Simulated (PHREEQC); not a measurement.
0.011 g of hydrous ferric oxide (600 m²/g; 0.2 weak and 0.005 strong sites per Fe, Dzombak-Morel constants, diffuse double layer) in 1 kg of water with 0.1 mol/kgw of an inert sodium salt and 3.1e-06 mol/kgw NiCl2 and 2.1e-07 mol/kgw NaAsO2, at 25 °C; the pH is set by adding NaOH or the inert anion's acid. The system is closed to oxygen. No CO2 enters from the air. Nothing may precipitate in this run.

Base run: PHREEQC, ion-association model, wateq4f.dat. Each further column changes one thing. The table gives As sorbed (%).

| pH | base | no electrostatic term (-no_edl) | background salt from 0.1 to 0.01 mol/kgw | oxide from 0.011 to 0.055 g/kgw | 3e-06 mol/kgw PbCl2 added |
|---|---|---|---|---|---|
| 3 | 11.1 | 0.0 | 43.8 | 38.4 | 11.1 |
| 3.5 | 26.2 | 0.1 | 61.6 | 64.0 | 26.2 |
| 4 | 46.3 | 0.3 | 71.8 | 81.3 | 46.3 |
| 4.5 | 62.7 | 1.0 | 77.3 | 89.4 | 62.8 |
| 5 | 72.5 | 3.2 | 80.1 | 93.0 | 72.7 |
| 5.5 | 77.8 | 9.4 | 81.6 | 94.6 | 77.9 |
| 6 | 80.6 | 24.1 | 82.4 | 95.4 | 80.6 |
| 6.5 | 82.1 | 47.4 | 82.7 | 95.8 | 81.6 |
| 7 | 82.7 | 68.3 | 82.7 | 96.0 | 81.7 |
| 7.5 | 82.6 | 78.6 | 82.2 | 96.0 | 81.1 |
| 8 | 81.0 | 80.8 | 80.5 | 95.8 | 78.7 |
| 8.5 | 77.0 | 76.2 | 77.2 | 95.0 | 72.9 |
| 9 | 68.0 | 58.3 | 69.8 | 92.6 | 61.4 |

The oxide is taken as insoluble; below pH 4 it would dissolve.
